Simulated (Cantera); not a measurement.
Predominance diagram of Fe at 527 °C against the partial pressures of O2 and SO2 (log10, bar). Source: NASA polynomial tables (part measured, part estimated), evaluated in Cantera. Candidates: Fe(α), FeO(s), FeS(s), FeSO4(s), FeS2(s), Fe2O3(s), Fe2(SO4)3(s), Fe3O4(s). Only these pure phases compete in this equilibrium. FeO, FeS: taken at fixed stoichiometry.

Which phase is stable at these pairs, and which metal-bearing vapour leads over it? (-14.3, -1.6); (-19.8, -12.8); (-5.9, -3.2); (-18.4, -16); (-17.1, -8); (-24, -16); (-21.2, -14.4)


| log p(O2) | log p(SO2) | phase | chief vapour | log p (bar) |
|---|---|---|---|---|
| -14.3 | -1.6 | Fe2O3(s) | FeO | -27.1 |
| -19.8 | -12.8 | Fe3O4(s) | Fe | -24.5 |
| -5.9 | -3.2 | Fe2O3(s) | FeO | -29.2 |
| -18.4 | -16 | Fe3O4(s) | Fe | -25.5 |
| -17.1 | -8 | Fe3O4(s) | Fe | -26.3 |
| -24 | -16 | Fe3O4(s) | Fe | -21.7 |
| -21.2 | -14.4 | Fe3O4(s) | Fe | -23.6 |
